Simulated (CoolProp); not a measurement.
A single-stage vapour-compression cycle with isopentane: evaporating at 315.15 K (dew point), condensing at 384.15 K (bubble point), superheat 2 K, subcooling 2 K, compressor efficiency 0.75, no pressure losses. Each further row changes one setting.

Values from CoolProp's reference Helmholtz-energy equation of state, Lemmon 2006. It is a short technical equation, of lower accuracy than the large ones.

```json
[
 {"case": "as stated", "cooling COP": "2.13", "pressure ratio": "5.63", "discharge temperature (K)": "384.2", "refrigerating effect (kJ/kg)": "163", "volumetric capacity (kJ/m³)": "764"},
 {"case": "evaporating temperature 320.15 K", "cooling COP": "2.44", "pressure ratio": "4.83", "discharge temperature (K)": "384.2", "refrigerating effect (kJ/kg)": "171", "volumetric capacity (kJ/m³)": "925"},
 {"case": "condensing temperature 379.15 K", "cooling COP": "2.44", "pressure ratio": "5.08", "discharge temperature (K)": "379.1", "refrigerating effect (kJ/kg)": "177", "volumetric capacity (kJ/m³)": "829"},
 {"case": "subcooling 7 K", "cooling COP": "2.31", "pressure ratio": "5.63", "discharge temperature (K)": "384.2", "refrigerating effect (kJ/kg)": "177", "volumetric capacity (kJ/m³)": "829"},
 {"case": "superheat 12 K", "cooling COP": "2.23", "pressure ratio": "5.63", "discharge temperature (K)": "384.2", "refrigerating effect (kJ/kg)": "181", "volumetric capacity (kJ/m³)": "818"},
 {"case": "compressor efficiency 0.65", "cooling COP": "1.85", "pressure ratio": "5.63", "discharge temperature (K)": "384.2", "refrigerating effect (kJ/kg)": "163", "volumetric capacity (kJ/m³)": "764"}
]
```

The compression ends wet for: as stated; evaporating temperature 320.15 K; condensing temperature 379.15 K; subcooling 7 K; superheat 12 K; compressor efficiency 0.65.
